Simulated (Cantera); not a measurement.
Cantera run:

```python
import numpy as np
import cantera as ct

gas_names = """
    C CCL CCL2 CCL3 CCL4 CH CHCL CHCL3 CH2 CH2CL2 CH3 CH3CL CH4 C2 C2CL2 C2CL4 C2CL6 C2H C2HCL
    C2H2,acetylene C2H2,vinylidene C2H3,vinyl C2H4 C2H5 C2H6 C3 C3H3,propargyl C3H4,allene C3H4,propyne
    C3H4,cyclo- C3H5,allyl C3H6,propylene C3H6,cyclo- C3H7,n-propyl C3H7,i-propyl C3H8 C4 C4H2
    C4H4,1,3-cyclo- C4H6,butadiene C4H6,2-butyne C4H6,cyclo- C4H8,1-butene C4H8,cis2-buten
    C4H8,tr2-butene C4H8,isobutene C4H8,cyclo- C4H9,n-butyl C4H9,i-butyl C4H9,s-butyl C4H9,t-butyl
    C4H10,isobutane C4H10,n-butane C5 C5H6,1,3cyclo- C5H8,cyclo- C5H10,1-pentene C5H10,cyclo-
    C5H11,pentyl C5H11,t-pentyl C5H12,n-pentane C5H12,i-pentane CH3C(CH3)2CH3 C6H2 C6H5,phenyl C6H6
    C6H10,cyclo- C6H12,1-hexene C6H12,cyclo- C6H13,n-hexyl C7H7,benzyl C7H8 C7H14,1-heptene
    C7H15,n-heptyl C7H16,n-heptane C8H8,styrene C8H10,ethylbenz C8H16,1-octene C8H17,n-octyl
    C8H18,isooctane C8H18,n-octane C9H19,n-nonyl C10H8,naphthale C10H21,n-decyl C12H9,o-bipheny
    C12H10,bipheny CL CL2 H HCL H2 Si SiC SiC2 SiC4H12 SiCL SiCL2 SiCL3 SiCL4 SiH SiHCL3 SiH2 SiH2CL2
    SiH3 SiH3CL SiH4 Si2 Si2C Si3
""".split()
cond_names = """
    C(gr) C6H6(L) C7H8(L) C8H18(L),n-octa Si(cr) Si(L) SiC(b)
""".split()


def load(file, names, dense=False):
    # The tables refer to 1 bar. Condensed volumes are neglected.
    table = {s.name: s for s in ct.Species.list_from_file(file)}
    out = []
    for n in names:
        d = dict(table[n].input_data)
        d["thermo"] = dict(d["thermo"], **{"reference-pressure": 1e5})
        if dense:
            d["equation-of-state"] = {"model": "constant-volume", "density": "1e6 g/cm^3"}
        out.append(ct.Species.from_dict(d))
    return out


gas = ct.Solution(thermo="ideal-gas", species=load("nasa_gas.yaml", gas_names))
cond = {s.name: ct.Solution(thermo="fixed-stoichiometry", species=[s], name=s.name)
        for s in load("nasa_condensed.yaml", cond_names, dense=True)}
atoms = {
    'SiHCl3': {'Si': 1, 'H': 1, 'CL': 3},
    'C3H8': {'C': 3, 'H': 8},
    'H2': {'H': 2},
}
top_T = {'C(gr)': 4500, 'SiC(b)': 3050}  # K; cautious upper limits of use, not melting points


def equilibrate(T, P, feed):
    n = {}
    for name, mol in feed.items():
        for a, k in atoms[name].items():
            n[a] = n.get(a, 0.0) + k * mol
    gas.TPX = T, P, n
    mass = sum(n.values()) * gas.mean_molecular_weight
    gas.equilibrate("TP")
    valid = [c for c in cond.values() if c.min_temp <= T <= top_T.get(c.name, c.max_temp)]
    mix = ct.Mixture([(gas, mass / gas.mean_molecular_weight)] + [(c, 0.0) for c in valid])
    mix.T, mix.P = T, P
    mix.equilibrate("TP", solver="vcs", rtol=1e-11, max_steps=5000)
    return mix


results = []
T = 1175  # K
P = 3400  # Pa
for m in [70, 90, 120, 150, 190, 240, 310, 400, 520, 660, 850, 1100, 1400]:
    feed = {'SiHCl3': 1, 'C3H8': 0.023, 'H2': m}  # mol
    mix = equilibrate(T, P, feed)
    results.append((T, P, feed, dict(zip(mix.species_names, mix.species_moles))))

top = {s: max(r[3][s] / sum(r[3][g] for g in gas_names) for r in results) for s in gas_names}
cols = sorted((s for s in top if top[s] > 0.0001), key=lambda s: -top[s])[:5]
seen = [c for c in cond_names if any(r[3].get(c, 0) > 1e-12 for r in results)]
print("log10 of partial pressures in bar; condensed amounts in mol")
print(f"{'n(H2)':>10s}" + "".join(f"{s[:9]:>10s}" for s in cols + seen))
for T, P, feed, n in results:
    ng = sum(n[g] for g in gas_names)
    print(f"{feed['H2']:10.4g}" + "".join(f"{np.log10(max(n[s] / ng * P / 1e5, 1e-99)):10.3f}" for s in cols)
          + "".join(f"{n.get(c, 0):10.4g}" for c in seen))
```

Output:

```
log10 of partial pressures in bar; condensed amounts in mol
     n(H2)        H2       HCL     SiCL2     SiCL4    SiHCL3    Si(cr)    SiC(b)
        70    -1.484    -2.989    -4.136    -4.506    -4.628    0.6232   0.06894
        90    -1.481    -3.061    -4.284    -4.801    -4.848    0.6797   0.06892
       120    -1.478    -3.153    -4.471    -5.174    -5.126    0.7375   0.06889
       150    -1.477    -3.231    -4.627    -5.487    -5.360    0.7755   0.06886
       190    -1.475    -3.318    -4.803    -5.838    -5.623    0.8089   0.06882
       240    -1.474    -3.408    -4.984    -6.200    -5.894    0.8353   0.06878
       310    -1.473    -3.510    -5.188    -6.610    -6.200     0.858   0.06871
       400    -1.472    -3.613    -5.397    -7.027    -6.513    0.8752   0.06863
       520    -1.471    -3.722    -5.616    -7.464    -6.840    0.8887   0.06852
       660    -1.470    -3.822    -5.816    -7.866    -7.141    0.8982   0.06838
       850    -1.470    -3.930    -6.031    -8.295    -7.463     0.906   0.06821
      1100    -1.470    -4.040    -6.251    -8.735    -7.793    0.9121   0.06797
      1400    -1.469    -4.143    -6.458    -9.149    -8.103    0.9167   0.06769
```

Cantera equilibrium calculation (NASA polynomials, part measured and part estimated; ideal gas, pure solids and liquids). Mutual solubility and eutectic melting of coexisting phases are not modelled. The tables' values for SiCl3 are old estimates; treat these amounts as uncertain.
